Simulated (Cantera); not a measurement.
An isothermal, constant-pressure homogeneous reactor starts with 0.662 % C₂H₆, 0.475 % O₂, 98.9 % N₂, equivalence ratio 4.9, at 1550 K and 750 Torr.

Model: GRI-Mech 3.0 (53 species, 325 reactions), integrated in Cantera. GRI-Mech 3.0 stops at C3 and has no aromatics, soot or wall deposition, so with more carbon than oxygen in the feed, carbon stays in small species such as C2H2 where larger ones or solid carbon would form.

x: mole fraction; the columns are a selection and need not sum to one.

```csv
t (s),x C₂H₆,x O₂,x HO₂,x H₂O,x CO,x CO₂,x HCN
4.00e-5,0.00597,0.00472,1.46e-6,2.90e-5,3.98e-6,1.32e-6,4.04e-9
0.000189,0.00218,0.00421,2.27e-6,0.000532,0.000293,3.17e-5,2.51e-7
0.000894,2.73e-5,0.00159,4.27e-7,0.00263,0.00303,0.000218,3.29e-6
0.00423,6.14e-6,0.000329,4.78e-8,0.00380,0.00425,0.000322,5.83e-6
0.0200,…,…,…,0.00405,0.00448,0.000353,6.14e-6
0.0946,2.35e-7,5.59e-6,3.85e-10,0.00407,0.00452,0.000383,6.18e-6
0.447,1.61e-7,3.06e-9,<1e-12,0.00397,0.00451,0.000447,6.21e-6
2.11,1.02e-7,<1e-12,<1e-12,0.00367,0.00464,0.000533,6.25e-6
10.0,…,<1e-12,<1e-12,…,…,…,6.20e-6
```

Q: Some entries are withheld; supply them.

A: 
- 0.0200, x C₂H₆: 1.07e-6
- 0.0200, x O₂: 6.19e-5
- 0.0200, x HO₂: 6.20e-9
- 10.0, x C₂H₆: 5.28e-8
- 10.0, x H₂O: 0.00293
- 10.0, x CO: 0.00549
- 10.0, x CO₂: 0.000468
